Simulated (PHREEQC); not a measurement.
0.024 mol of Pyrite (FeS2) reacts with 1 kg of water at 25 °C by the database's rate law, with log area -0.3 (m² per mol), exponents 0.67, 0.5 (O2) and -0.11 (H+). O2 is buffered at 0.21 atm. The system is closed to CO2. Nothing may precipitate in this run.

All values are PHREEQC results (ion-association model, phreeqc.dat), not measurements.

| time (s) | pH | dissolved Fe (mol/kgw) | dissolved S (mol/kgw) |
|---|---|---|---|
| 2000 | 6.89 | 1.45e-8 | 2.90e-8 |
| 3170 | (withheld) | 2.29e-8 | 4.58e-8 |
| 5020 | (withheld) | 3.59e-8 | 7.17e-8 |
| 7960 | 6.64 | 5.59e-8 | 1.12e-7 |
| 12600 | 6.50 | 8.66e-8 | 1.73e-7 |
| 20000 | (withheld) | 1.34e-7 | 2.67e-7 |
| 31700 | (withheld) | 2.05e-7 | 4.11e-7 |
| 50200 | (withheld) | 3.14e-7 | 6.28e-7 |
| 79600 | 5.83 | 4.80e-7 | 9.59e-7 |
| 126000 | (withheld) | 7.30e-7 | 1.46e-6 |
| 200000 | 5.47 | 1.11e-6 | 2.22e-6 |
| 317000 | 5.30 | 1.69e-6 | 3.38e-6 |
| 502000 | 5.12 | 2.56e-6 | 5.13e-6 |
| 796000 | 4.94 | 3.89e-6 | 7.79e-6 |
| 1260000 | (withheld) | 5.90e-6 | 1.18e-5 |
| 2000000 | 4.59 | 8.96e-6 | 1.79e-5 |

**Question.** Fill in the missing entries.

**Answer.** 
- 3170, pH: 6.83
- 5020, pH: 6.75
- 20000, pH: 6.34
- 31700, pH: 6.18
- 50200, pH: 6.01
- 126000, pH: 5.65
- 1260000, pH: 4.76

Along this series the solution becomes supersaturated in solids that the run did not let form, among them Fe(OH)3(a). Species that the database lacks are ignored.
